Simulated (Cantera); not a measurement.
# Adiabatic ignition

An adiabatic, constant-volume homogeneous reactor starts with CH3OH : O2 : N2 = 1 : 3.75 : 13 (molar parts), equivalence ratio 0.40, at 1350 K and 180000 Pa.

Cantera simulation using GRI-Mech 3.0 (53 species, 325 reactions); the numbers are that mechanism's predictions, not measurements. GRI-Mech 3.0 was tuned for natural gas; its chemistry of methanol as a main component is partial and can be far from experiment.

```csv
t (s),T (K),P (bar),x CH3OH,x O2,x H2O2,x HCN,x C2H4,x CH2CO,x H
9.00e-6,1350,1.80,0.0563,0.211,8.21e-10,<1e-12,5.27e-12,<1e-12,1.19e-8
3.03e-5,1350,1.80,0.0563,0.211,3.13e-8,<1e-12,9.00e-11,<1e-12,1.36e-8
0.000102,1350,1.80,0.0563,0.211,8.23e-7,<1e-12,6.09e-10,<1e-12,2.07e-8
0.000343,1351,1.80,0.0558,0.211,1.67e-5,<1e-12,1.67e-9,9.31e-12,1.04e-7
0.00116,2471,3.41,<1e-12,0.121,4.40e-7,1.40e-12,<1e-12,<1e-12,0.000351
0.00389,2464,3.40,<1e-12,0.119,4.30e-7,1.90e-12,<1e-12,<1e-12,0.000335
0.0131,2450,3.38,<1e-12,0.116,4.12e-7,2.50e-12,<1e-12,<1e-12,0.000308
0.0441,2442,3.36,<1e-12,0.114,4.01e-7,2.68e-12,<1e-12,<1e-12,0.000293
0.149,2442,3.36,<1e-12,0.114,4.01e-7,2.69e-12,<1e-12,<1e-12,0.000293
0.500,2442,3.36,<1e-12,0.114,4.01e-7,2.69e-12,<1e-12,<1e-12,0.000293
```
x: mole fraction; the columns are a selection and need not sum to one.

* **time of steepest temperature rise**: 0.783 ms
* **temperature at 0.500 s**: 2442 K
* **equilibrium temperature**: 2442 K
* **x(CH3OH) at 0.500 s**: <1e-12 (gas-phase equilibrium <1e-12)
* **x(O2) at 0.500 s**: 0.114 (gas-phase equilibrium 0.114)
* **x(H2O2) at 0.500 s**: 4.01e-7 (gas-phase equilibrium 4.01e-7)
